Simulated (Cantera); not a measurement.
An isothermal, constant-pressure homogeneous reactor starts with CH2O : O2 : N2 = 0.0096 : 0.037 : 1 (molar parts), at 1298 K and 750 Torr. Integrator tolerance rtol = 1e-08.

Cantera simulation using GRI-Mech 3.0 (53 species, 325 reactions); the numbers are that mechanism's predictions, not measurements.

What does this change do: temperature 1298 to 925 K?


```
quantity                                              before                                     after
-----------------  -----------------------------------------  ----------------------------------------
x(CH2O) at 6.00 s      <1e-12 (gas-phase equilibrium <1e-12)     <1e-12 (gas-phase equilibrium <1e-12)
x(O2) at 6.00 s        0.0262 (gas-phase equilibrium 0.0261)     0.0283 (gas-phase equilibrium 0.0262)
x(CO) at 6.00 s      8.39e-9 (gas-phase equilibrium 8.40e-9)    0.00424 (gas-phase equilibrium <1e-12)
x(H2) at 6.00 s      4.78e-9 (gas-phase equilibrium 4.79e-9)    2.80e-5 (gas-phase equilibrium <1e-12)
x(H2O2) at 6.00 s  8.02e-11 (gas-phase equilibrium 8.00e-11)  2.07e-6 (gas-phase equilibrium 1.48e-12)
```
Below about 1000 K GRI-Mech 3.0 lacks low-temperature oxidation paths.

What does this change do: 0.056 parts CH4 added?


```csv
quantity,before,after
x(CH2O) at 6.00 s,<1e-12 (gas-phase equilibrium <1e-12),2.63e-8 (gas-phase equilibrium 2.20e-9)
x(O2) at 6.00 s,0.0262 (gas-phase equilibrium 0.0261),3.92e-6 (gas-phase equilibrium <1e-12)
x(CO) at 6.00 s,8.39e-9 (gas-phase equilibrium 8.40e-9),0.0290 (gas-phase equilibrium 0.0516)
x(H2) at 6.00 s,4.78e-9 (gas-phase equilibrium 4.79e-9),0.0330 (gas-phase equilibrium 0.0910)
x(H2O2) at 6.00 s,8.02e-11 (gas-phase equilibrium 8.00e-11),2.10e-12 (gas-phase equilibrium <1e-12)
```
The temperature is held fixed by assumption; the heat of reaction is taken as removed at once.
